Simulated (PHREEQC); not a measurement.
0.63 g of hydrous ferric oxide (600 m²/g; 0.2 weak and 0.005 strong sites per Fe, Dzombak-Morel constants, diffuse double layer) in 1 kg of water with 0.3 mol/kgw of an inert sodium salt and 0.00034 mol CdCl2 and 1.3e-05 mol NaH2PO4, at 25 °C; the pH is set by adding NaOH or the inert anion's acid. O2 is buffered at 0.21 atm. The system is closed to CO2. Precipitation was switched off in this run.

Model: ion-association model, wateq4f.dat, run in PHREEQC.

| pH | Cd sorbed (%) | P sorbed (%) | surface charge σ (C/m²) |
|---|---|---|---|
| 3 | 0.0 | 100.0 | 0.364 |
| 3.38 | 0.0 | 100.0 | 0.361 |
| 3.75 | 0.0 | 100.0 | 0.353 |
| 4.12 | 0.0 | 100.0 | 0.339 |
| 4.5 | 0.1 | 100.0 | 0.314 |
| 4.88 | 0.6 | 100.0 | 0.279 |
| 5.25 | 2.4 | 100.0 | 0.237 |
| 5.62 | 6.1 | 100.0 | 0.195 |
| 6 | 9.8 | 100.0 | 0.154 |
| 6.38 | 14.2 | 100.0 | 0.118 |
| 6.75 | 24.9 | 100.0 | 0.089 |
| 7.12 | 47.2 | 100.0 | 0.068 |
| 7.5 | 72.8 | 99.9 | 0.052 |
| 7.88 | 89.7 | 99.8 | 0.036 |
| 8.25 | 96.9 | 99.3 | 0.018 |
| 8.62 | 99.1 | 97.6 | 0.000 |
| 9 | 99.8 | 91.8 | -0.020 |

Species that the database lacks are ignored. H3PO4, which wateq4f.dat lacks, is added to it with the constant of phreeqc.dat. The database has no phosphate complexes of Cd. The oxide is taken as insoluble; below pH 4 it would dissolve.
